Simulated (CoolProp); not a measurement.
The fluid at 298.15 K and 2.18 MPa is throttled through a valve to 0.846 MPa with no heat exchange. The same conditions are run with several fluids, on thermodynamics alone (safety and materials aside).

Computed with CoolProp (reference Helmholtz-energy equation of state of each fluid (R507A: Lemmon 2003; chloromethane (R40): Thol 2014; R1336mzz(Z): McLinden 2020; R1234ze(E): Thol 2016; cyclopropane: Polt 1992)). The equations of Platzer and Polt are older, rougher fits. Blends and air are pseudo-pure fits.

```json
[
 {"fluid": "R507A", "temperature change (K)": "-15.0", "final phase": "two-phase, vapour fraction 0.142", "final density (kg/m³)": "250"},
 {"fluid": "chloromethane (R40)", "temperature change (K)": "+0.3", "final phase": "liquid", "final density (kg/m³)": "912"},
 {"fluid": "R1336mzz(Z)", "temperature change (K)": "+0.4", "final phase": "liquid", "final density (kg/m³)": "1370"},
 {"fluid": "R1234ze(E)", "temperature change (K)": "+0.1", "final phase": "liquid", "final density (kg/m³)": "1160"},
 {"fluid": "cyclopropane", "temperature change (K)": "+0.2", "final phase": "liquid", "final density (kg/m³)": "619"}
]
```
